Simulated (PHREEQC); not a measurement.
PHREEQC input (ion-association model, wateq4f.dat):

```
SOLUTION 1
  temp 60
  units mol/kgw
  pH 7 charge
  As(5) 0.016
  Na 0.032
  N(-3) 0.24
END
```

Output (species under 1e-10 mol/kgw left out):

```
Initial solution 1.

-----------------------------Solution composition------------------------------

	Elements           Molality       Moles

	As(5)             1.600e-02   1.600e-02
	N(-3)             2.400e-01   2.400e-01
	Na                3.200e-02   3.200e-02

----------------------------Description of solution----------------------------

                                       pH  =  10.131      Charge balance
                                       pe  =   4.000
                        Activity of water  =   0.995
                 Ionic strength (mol/kgw)  =   5.750e-02
                       Mass of water (kg)  =   1.000e+00
                 Total alkalinity (eq/kg)  =   2.560e-01
                       Temperature (°C)  =  60.00
                  Electrical balance (eq)  =   1.393e-13
 Percent error, 100*(Cat-|An|)/(Cat+|An|)  =   0.00
                               Iterations  =   9
                                  Total H  = 1.117516e+02
                                  Total O  = 5.557180e+01

----------------------------Distribution of species----------------------------

                                               Log       Log       Log    mole V
   Species          Molality    Activity  Molality  Activity     Gamma  cm³/mol

   OH-             1.581e-03   1.250e-03    -2.801    -2.903    -0.102     (0)
   H2O             5.551e+01   9.951e-01     1.744    -0.002     0.000     18.32
As(5)         1.600e-02
   HAsO4-2         1.335e-02   5.505e-03    -1.875    -2.259    -0.385     (0)
   AsO4-3          2.645e-03   3.605e-04    -2.578    -3.443    -0.866     (0)
   H2AsO4-         6.404e-06   5.132e-06    -5.194    -5.290    -0.096     (0)
N(-3)         2.400e-01
   NH3             2.358e-01   2.358e-01    -0.627    -0.627     0.000     (0)
   NH4+            4.220e-03   3.382e-03    -2.375    -2.471    -0.096     (0)
Na            3.200e-02
   Na+             3.200e-02   2.572e-02    -1.495    -1.590    -0.095     (0)

------------------------------Saturation indices-------------------------------

  Phase               SI** log IAP   log K(333 K,   1 atm)

  As2O5(cr)       -33.62    -25.98    7.65  As2O5
  H2(g)           -28.26    -31.55   -3.29  H2
  H2O(g)           -0.70     -0.00    0.70  H2O
  NH3(g)           -1.77     -0.63    1.14  NH3
  O2(g)           -16.12    -19.18   -3.06  O2

**For a gas, SI = log10(fugacity). Fugacity = pressure * phi / 1 atm.
  For ideal gases, phi = 1.
```

Precipitation was switched off in this run. Constants without temperature data keep their 25 °C values here. Rows of some solids may be left out of the saturation table. The pe isn't typed and stays at its default of 4, so the indices of metals, sulfur and redox gases mean little. Solids whose constants lack an enthalpy keep their 25 °C log K in the table.
